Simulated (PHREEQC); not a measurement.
PHREEQC input (ion-association model, phreeqc.dat):

```
SOLUTION 1
  temp 25
  units mol/kgw
  pH 7 charge
  N(5) 0.033
  Cl 0.50068
  Ca 0.00034
  Mg 0.25
END
```

Output (species under 1e-10 mol/kgw left out):

```
Initial solution 1.

-----------------------------Solution composition------------------------------

	Elements           Molality       Moles

	Ca                3.400e-04   3.400e-04
	Cl                5.007e-01   5.007e-01
	Mg                2.500e-01   2.500e-01
	N(5)              3.300e-02   3.300e-02

----------------------------Description of solution----------------------------

                                       pH  =   1.606      Charge balance
                                       pe  =   4.000
    Specific Conductance (µS/cm,  25°C)  = 46074
                        Density (g/cm³)  =   1.01746
                               Volume (L)  =   1.00832
                        Activity of water  =   0.986
                 Ionic strength (mol/kgw)  =   7.840e-01
                       Mass of water (kg)  =   1.000e+00
                 Total alkalinity (eq/kg)  =  -3.300e-02
                       Temperature (°C)  =  25.00
                  Electrical balance (eq)  =   1.368e-10
 Percent error, 100*(Cat-|An|)/(Cat+|An|)  =   0.00
                               Iterations  =   8
                                  Total H  = 1.110454e+02
                                  Total O  = 5.560522e+01

----------------------------Distribution of species----------------------------

                                               Log       Log       Log    mole V
   Species          Molality    Activity  Molality  Activity     Gamma  cm³/mol

   H+              3.300e-02   2.476e-02    -1.481    -1.606    -0.125      0.00
   H2O             5.551e+01   9.861e-01     1.744    -0.006     0.000     18.07
Ca            3.400e-04
   Ca+2            3.400e-04   8.411e-05    -3.469    -4.075    -0.607    -16.61
Cl            5.007e-01
   Cl-             5.007e-01   3.113e-01    -0.300    -0.507    -0.206     18.85
Mg            2.500e-01
   Mg+2            2.500e-01   7.243e-02    -0.602    -1.140    -0.538    -20.33
N(5)          3.300e-02
   NO3-            3.300e-02   1.894e-02    -1.481    -1.723    -0.241     30.36

------------------------------Saturation indices-------------------------------

  Phase               SI** log IAP   log K(298 K,   1 atm)

  H2(g)           -11.26    -14.36   -3.10  H2
  H2O(g)           -1.51     -0.01    1.50  H2O
  O2(g)           -60.77    -63.67   -2.89  O2

**For a gas, SI = log10(fugacity). Fugacity = pressure * phi / 1 atm.
  For ideal gases, phi = 1.
```

Precipitation was switched off in this run. The ionic strength is past about 0.7 mol/kgw, beyond the range of this activity model, so the values are rough. Rows of some solids may be left out of the saturation table. The pe isn't typed and stays at its default of 4, so the indices of metals, sulfur and redox gases mean little.
